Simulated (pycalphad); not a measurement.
CALPHAD calculation (pycalphad, COST 507 light-alloy database (1999)), 1 atm. The data set is of 1999 and partly superseded. Diffusion is slow at the low end, where real alloys seldom reach equilibrium.

Q: How does the equilibrium phase assembly of Si-86.4V (at.%) change on cooling from 2850 K to 550 K?

A: 
| T (K) | phases above | phases below |
|---|---|---|
| 2109.7 | LIQUID | LIQUID + SIV3 |
| 2081.1 | LIQUID + SIV3 | BCC_A2 + SIV3 |
Changes were sought between steps of 100 K, so a narrower field can be missed.

Database names, with the compositions (at.%) that they take in these runs: SIV3: V 75-80 Si 20-25. BCC_A2 is bcc.
